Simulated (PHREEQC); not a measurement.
Part of a PHREEQC output (ion-association model, phreeqc.dat) (species under 1e-09 mol/kgw left out):

```
Initial solution 1.

-----------------------------Solution composition------------------------------

	Elements           Molality       Moles

	C(4)              3.416e-03   3.416e-03  Equilibrium with CO2(g)
	F                 2.890e-02   2.890e-02
	Na                2.700e-02   2.700e-02
	Si                1.300e-06   1.300e-06

----------------------------Description of solution----------------------------

                                       pH  =   4.297      Charge balance
                                       pe  =   4.000
    Specific Conductance (µS/cm,  25°C)  = 2524
                        Density (g/cm³)  =   0.99828
                               Volume (L)  =   1.00304
                        Activity of water  =   0.999
                 Ionic strength (mol/kgw)  =   2.676e-02
                       Mass of water (kg)  =   1.000e+00
                 Total alkalinity (eq/kg)  =  -1.900e-03
                       Total CO2 (mol/kg)  =   3.416e-03
                       Temperature (°C)  =  25.00
                  Electrical balance (eq)  =  -3.775e-17
 Percent error, 100*(Cat-|An|)/(Cat+|An|)  =  -0.00
                               Iterations  =  13
                                  Total H  = 1.110144e+02
                                  Total O  = 5.551308e+01

----------------------------Distribution of species----------------------------

                                               Log       Log       Log    mole V
   Species          Molality    Activity  Molality  Activity     Gamma  cm³/mol

   H+              5.746e-05   5.048e-05    -4.241    -4.297    -0.056      0.00
   H2O             5.551e+01   9.990e-01     1.744    -0.000     0.000     18.07
C(4)          3.416e-03
   CO2             3.380e-03   3.401e-03    -2.471    -2.468     0.003     34.43
   HCO3-           3.474e-05   2.994e-05    -4.459    -4.524    -0.065     24.87
   NaHCO3          3.836e-07   3.859e-07    -6.416    -6.413     0.003      1.80
   (CO2)2          2.110e-07   2.123e-07    -6.676    -6.673     0.003     68.87
F             2.890e-02
   F-              2.655e-02   2.259e-02    -1.576    -1.646    -0.070     -1.19
   HF              1.699e-03   1.710e-03    -2.770    -2.767     0.003     12.50
   NaF             2.961e-04   2.980e-04    -3.529    -3.526     0.003      7.26
   HF2-            1.731e-04   1.482e-04    -3.762    -3.829    -0.068     22.19
   SiF6-2          1.299e-06   7.091e-07    -5.886    -6.149    -0.263     43.07
Na            2.700e-02
   Na+             2.670e-02   2.293e-02    -1.573    -1.640    -0.066     -1.29
   NaF             2.961e-04   2.980e-04    -3.529    -3.526     0.003      7.26
   NaHCO3          3.836e-07   3.859e-07    -6.416    -6.413     0.003      1.80
Si            1.300e-06
   SiF6-2          1.299e-06   7.091e-07    -5.886    -6.149    -0.263     43.07

------------------------------Saturation indices-------------------------------

  Phase               SI** log IAP   log K(298 K,   1 atm)

  Chalcedony       -5.71     -9.27   -3.55  SiO2
  CO2(g)           -1.00     -2.47   -1.47  CO2	 Pressure   0.1 atm, phi 0.999
  H2(g)           -16.64    -19.74   -3.10  H2
  H2O(g)           -1.50     -0.00    1.50  H2O
  O2(g)           -50.00    -52.89   -2.89  O2
  Quartz           -5.29     -9.27   -3.98  SiO2
  SiO2(a)          -6.55     -9.27   -2.71  SiO2

**For a gas, SI = log10(fugacity). Fugacity = pressure * phi / 1 atm.
  For ideal gases, phi = 1.
```

**Question.** What share of the F does its main species hold, and what mean charge does dissolved F carry?

**Answer.** F- holds 92 % of the F; over all its species the charge per F is -0.92.

No solid was allowed to form. SiF6-2 is the database's only silicon fluoride. Rows of some solids may be left out of the saturation table. The pe isn't typed and stays at its default of 4, so the indices of metals, sulfur and redox gases mean little.
